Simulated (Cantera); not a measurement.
Input: 1 mol C2H5OH, 0.55 mol H2, 9.4 mol N2, at 1850 K and 0.100 bar.

Equilibrium computed with Cantera from the NASA thermochemical tables; the gas is ideal and each condensed phase is pure. Candidate condensed phases: C, C6H6, C7H8, C8H18, H2O; 136 gas species. Kinetics and transport are ignored.

Base state: N2 0.672, H2 0.252, CO 0.0717, HCN 0.00320, H 0.000856, HNC 0.000136, C2H2 (acetylene) 6.60e-5 (mole fractions); condensed: C(graphite).

Q: What changes in the equilibrium state with this change: C2H5OH replaced by acetone?

A: 
```
species             before     after
----------------  --------  --------
N2                   0.672     0.672
H2                   0.252     0.252
CO                  0.0717    0.0717
HNC               0.000136  0.000136
HCN                0.00320   0.00320
C2H2 (acetylene)   6.60e-5   6.60e-5
H                 0.000856  0.000856
C(graphite), mol     0.951      1.95
```
The feed counts by its element totals alone.
